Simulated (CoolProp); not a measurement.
A single-stage vapour-compression cycle with the fluid: evaporating at 239.15 K (dew point), condensing at 272.15 K (bubble point), superheat 5 K, subcooling 5 K, compressor efficiency 0.7, no pressure losses. The same conditions are run with several fluids, on thermodynamics alone (safety and materials aside).

Values from CoolProp's reference Helmholtz-energy equation of state of each fluid (R1123: Akasaka 2020; chloromethane (R40): Thol 2014; R227EA: Lemmon 2016; R407C: Lemmon 2003; chlorine: Thol 2021; CHF3 (R23): Penoncello 2003). Blends and air are pseudo-pure fits.

Problem. Rank R1123, chloromethane (R40), R227EA, R407C, chlorine, CHF3 (R23) by cooling COP, highest first.

Solution. R227EA (4.53), chloromethane (R40) (4.50), chlorine (4.46), R1123 (4.43), CHF3 (R23) (4.06), R407C (3.70)

```tsv
fluid	pressure ratio	discharge temperature (K)	refrigerating effect (kJ/kg)	volumetric capacity (kJ/m³)
R1123	3.06	300.1	170	2560
chloromethane (R40)	3.90	354.3	398	650
R227EA	4.26	280.9	113	427
R407C	4.78	318.8	204	1040
chlorine	3.52	368.7	263	952
CHF3 (R23)	2.77	309.3	155	5540
```
